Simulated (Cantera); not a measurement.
Source: NASA polynomial tables (part measured, part estimated), evaluated in Cantera. Values are per mole of reaction as written; species without (g) are pure solids or liquids, kept so even where they would boil at 1 bar.

Between 375 and 500 K, where is each reaction favourable under standard conditions?
- TiCl₂ + 2 Cl(g) → TiCl₄


- TiCl₂ + 2 Cl(g) → TiCl₄: ΔG° is -470 kJ at 375 K and -450 kJ at 500 K; it stays negative (K > 1). ΔH° is -526 kJ and ΔS° -151 J/K at 500 K.
